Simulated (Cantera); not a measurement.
A perfectly stirred reactor is fed with 2.79 % C₂H₆, 20.4 % O₂, 76.5 % N₂, 0.307 % H₂, equivalence ratio 0.49, at 173 Torr; it is adiabatic with a 375 K inlet, and is followed from long to short residence time, starting on the burning branch (τ in s: 0.039, 0.021, 0.012, 0.0066, 0.0037, 0.002, 0.0011, 0.00062, 0.00034, 0.00019, 0.00011, 5.9e-05, 3.3e-05).

Computed with Cantera and GRI-Mech 3.0 (53 species, 325 reactions).

**Question.** Predict: blow-out, bracketed by the residence times tried; x(C₂H₆) at τ = 39.0 ms; x(O₂) at τ = 39.0 ms; x(N₂O) at τ = 39.0 ms; x(CH₄) at τ = 39.0 ms; x(HO₂) at τ = 39.0 ms; x(C₂H₆) at τ = 1.10 ms; x(O₂) at τ = 1.10 ms.

**Answer.** 
```
Quantity                                                                      Result
------------------------------------------------  ----------------------------------
blow-out, bracketed by the residence times tried  burning at 2.00 ms, out at 1.10 ms
x(C₂H₆) at τ = 39.0 ms                                                       7.78e-6
x(O₂) at τ = 39.0 ms                                                           0.103
x(N₂O) at τ = 39.0 ms                                                        1.62e-7
x(CH₄) at τ = 39.0 ms                                                        3.10e-7
x(HO₂) at τ = 39.0 ms                                                        5.69e-6
x(C₂H₆) at τ = 1.10 ms                                                        0.0279
x(O₂) at τ = 1.10 ms                                                           0.204
```
